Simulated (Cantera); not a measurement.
A freely propagating, adiabatic, planar premixed flame of 9.70 % CH₄, 22.6 % O₂, 67.7 % N₂, equivalence ratio 0.86, unburnt at 475 K and 0.540 bar; mixture-averaged transport, grid criteria slope 0.08 and curve 0.16, no radiation.

Model: GRI-Mech 3.0 (53 species, 325 reactions), integrated in Cantera. Burning velocities carry a grid error of a few per cent, more on coarse grids.

x: mole fraction of selected species; z is measured from the peak of heat release.

| z (mm) | T (K) | u (m/s) | x CH₄ | x O₂ | x CH₃ | x CH₂O | x CO | x H₂O₂ |
|---|---|---|---|---|---|---|---|---|
| -1.53 | 475 | 1.24 | 0.0969 | 0.226 | … | 1.96e-8 | 6.24e-7 | <1e-8 |
| -1.02 | 476 | 1.24 | 0.0968 | 0.226 | … | 4.06e-7 | 9.60e-6 | 5.34e-8 |
| -0.767 | 479 | 1.25 | 0.0963 | 0.225 | … | 4.29e-6 | 7.96e-5 | 4.30e-7 |
| -0.511 | 516 | 1.35 | 0.0936 | 0.222 | … | 5.32e-5 | 0.000890 | 3.72e-6 |
| -0.256 | 883 | 2.35 | 0.0707 | 0.193 | … | 0.000587 | 0.0126 | 1.06e-5 |
| -0.128 | 1313 | 3.54 | 0.0405 | 0.151 | 0.00218 | 0.00113 | 0.0314 | 7.85e-6 |
| 0 | 1722 | 4.69 | 0.0108 | 0.0991 | 0.00235 | 0.000916 | 0.0514 | 1.46e-6 |
| 0.128 | 1895 | 5.17 | 0.00104 | 0.0674 | … | 0.000189 | 0.0524 | 3.92e-7 |
| 0.256 | 1939 | 5.27 | 5.48e-5 | 0.0555 | … | 1.25e-5 | 0.0437 | 2.60e-7 |
| 0.511 | 1984 | 5.36 | 2.06e-7 | 0.0489 | … | 5.17e-8 | 0.0324 | 2.29e-7 |
| 1.02 | 2045 | 5.50 | <1e-8 | 0.0455 | <1e-8 | <1e-8 | 0.0253 | 1.88e-7 |
| 2.05 | 2123 | 5.68 | <1e-8 | 0.0430 | <1e-8 | <1e-8 | 0.0219 | 1.46e-7 |
| 4.09 | 2207 | 5.87 | <1e-8 | 0.0404 | <1e-8 | <1e-8 | 0.0182 | 1.17e-7 |

Question: Complete the blanks.

Answer: 
- -1.53, x CH₃: 1.10e-8
- -1.02, x CH₃: 1.45e-7
- -0.767, x CH₃: 1.02e-6
- -0.511, x CH₃: 1.04e-5
- -0.256, x CH₃: 0.000386
- 0.128, x CH₃: 0.000359
- 0.256, x CH₃: 2.03e-5
- 0.511, x CH₃: 8.28e-8
